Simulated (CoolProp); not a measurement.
Acetone at 359.25 K and 5.61 MPa is throttled through a valve to 1.27 MPa with no heat exchange. Each further row changes one setting.

Values from CoolProp's reference Helmholtz-energy equation of state, Lemmon 2006. It is a short technical equation, of lower accuracy than the large ones.

```json
[
 {"case": "as stated", "temperature change (K)": "+1.0", "final density (kg/m³)": "713"},
 {"case": "outlet pressure 0.381 MPa", "temperature change (K)": "___", "final density (kg/m³)": "___"},
 {"case": "outlet pressure 1.65 MPa", "temperature change (K)": "___", "final density (kg/m³)": "713"}
]
```

### Question
Complete the blanks.

### Answer

- outlet pressure 0.381 MPa, temperature change (K): +1.2
- outlet pressure 0.381 MPa, final density (kg/m³): 711
- outlet pressure 1.65 MPa, temperature change (K): +0.9
